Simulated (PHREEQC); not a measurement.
Part of a PHREEQC output (ion-association model, wateq4f.dat) (species under 1e-09 mol/kgw left out):

```
Initial solution 1.

-----------------------------Solution composition------------------------------

	Elements           Molality       Moles

	Ca                4.800e-05   4.800e-05
	Cd                6.000e-03   6.000e-03
	Cl                1.210e-02   1.210e-02
	F                 4.900e-03   4.900e-03
	Na                4.900e-03   4.900e-03

----------------------------Description of solution----------------------------

                                       pH  =   6.442      Charge balance
                                       pe  =   4.000
                        Activity of water  =   1.000
                 Ionic strength (mol/kgw)  =   1.844e-02
                       Mass of water (kg)  =   1.000e+00
                 Total alkalinity (eq/kg)  =  -3.304e-17
                       Temperature (°C)  =  25.00
                  Electrical balance (eq)  =   5.197e-14
 Percent error, 100*(Cat-|An|)/(Cat+|An|)  =   0.00
                               Iterations  =   4
                                  Total H  = 1.110124e+02
                                  Total O  = 5.550622e+01

----------------------------Distribution of species----------------------------

                                               Log       Log       Log    mole V
   Species          Molality    Activity  Molality  Activity     Gamma  cm³/mol

   H+              4.047e-07   3.612e-07    -6.393    -6.442    -0.049      0.00
   OH-             3.180e-08   2.771e-08    -7.498    -7.557    -0.060     (0)
   H2O             5.551e+01   9.996e-01     1.744    -0.000     0.000     18.07
Ca            4.800e-05
   Ca+2            4.685e-05   2.801e-05    -4.329    -4.553    -0.223     (0)
   CaF+            1.148e-06   1.010e-06    -5.940    -5.996    -0.056     (0)
Cd            6.000e-03
   Cd+2            3.739e-03   2.188e-03    -2.427    -2.660    -0.233     (0)
   CdCl+           2.062e-03   1.804e-03    -2.686    -2.744    -0.058     (0)
   CdF+            1.304e-04   1.141e-04    -3.885    -3.943    -0.058     (0)
   CdCl2           6.462e-05   6.490e-05    -4.190    -4.188     0.002     (0)
   CdOHCl          2.053e-06   2.062e-06    -5.688    -5.686     0.002     (0)
   CdF2            1.182e-06   1.187e-06    -5.928    -5.926     0.002     (0)
   CdOH+           5.759e-07   5.037e-07    -6.240    -6.298    -0.058     (0)
   CdCl3-          4.041e-07   3.534e-07    -6.394    -6.452    -0.058     (0)
   Cd2OH+3         1.802e-08   5.399e-09    -7.744    -8.268    -0.523     (0)
Cl            1.210e-02
   Cl-             9.901e-03   8.631e-03    -2.004    -2.064    -0.060     (0)
   CdCl+           2.062e-03   1.804e-03    -2.686    -2.744    -0.058     (0)
   CdCl2           6.462e-05   6.490e-05    -4.190    -4.188     0.002     (0)
   CdOHCl          2.053e-06   2.062e-06    -5.688    -5.686     0.002     (0)
   CdCl3-          4.041e-07   3.534e-07    -6.394    -6.452    -0.058     (0)
F             4.900e-03
   F-              4.754e-03   4.141e-03    -2.323    -2.383    -0.060     (0)
   CdF+            1.304e-04   1.141e-04    -3.885    -3.943    -0.058     (0)
   NaF             1.017e-05   1.021e-05    -4.993    -4.991     0.002     (0)
   HF              2.233e-06   2.243e-06    -5.651    -5.649     0.002     (0)
   CdF2            1.182e-06   1.187e-06    -5.928    -5.926     0.002     (0)
   CaF+            1.148e-06   1.010e-06    -5.940    -5.996    -0.056     (0)
   HF2-            4.091e-08   3.564e-08    -7.388    -7.448    -0.060     (0)
Na            4.900e-03
   Na+             4.890e-03   4.285e-03    -2.311    -2.368    -0.057     (0)
   NaF             1.017e-05   1.021e-05    -4.993    -4.991     0.002     (0)

------------------------------Saturation indices-------------------------------

  Phase               SI** log IAP   log K(298 K,   1 atm)

  Cd(gamma)       -24.25    -10.66   13.59  Cd
  Cd(OH)2          -3.43     10.22   13.65  Cd(OH)2
  Cd(OH)2(a)       -3.51     10.22   13.73  Cd(OH)2
  CdCl2            -6.11     -6.79   -0.68  CdCl2
  CdCl2:2.5H2O     -4.85     -6.79   -1.94  CdCl2:2.5H2O
  CdCl2:H2O        -5.08     -6.79   -1.71  CdCl2:H2O
  CdF2             -4.45     -7.43   -2.98  CdF2
  CdMetal         -24.15    -10.66   13.49  Cd
  CdOHCl           -1.80      1.72    3.52  CdOHCl
  Fluorite          1.28     -9.32  -10.60  CaF2
  H2(g)           -20.88    -24.03   -3.15  H2
  H2O(g)           -1.51     -0.00    1.51  H2O
  Halite           -6.01     -4.43    1.58  NaCl
  Monteponite      -3.55     10.22   13.77  CdO
  O2(g)           -41.42    -44.31   -2.89  O2
  Portlandite     -14.47      8.33   22.80  Ca(OH)2

**For a gas, SI = log10(fugacity). Fugacity = pressure * phi / 1 atm.
  For ideal gases, phi = 1.
```

Task: What share of the Cl does its main species hold, and what mean charge does dissolved Cl carry?

Result: Cl- holds 82 % of the Cl; over all its species the charge per Cl is -0.65.

This is a speciation only: nothing precipitates in the calculation. The solution is supersaturated, for example in Fluorite, so a real one may precipitate; this is no full list. Complexes and solids missing from the database can't appear. Rows of some solids may be left out of the saturation table. The pe isn't typed and stays at its default of 4, so the indices of metals, sulfur and redox gases mean little.
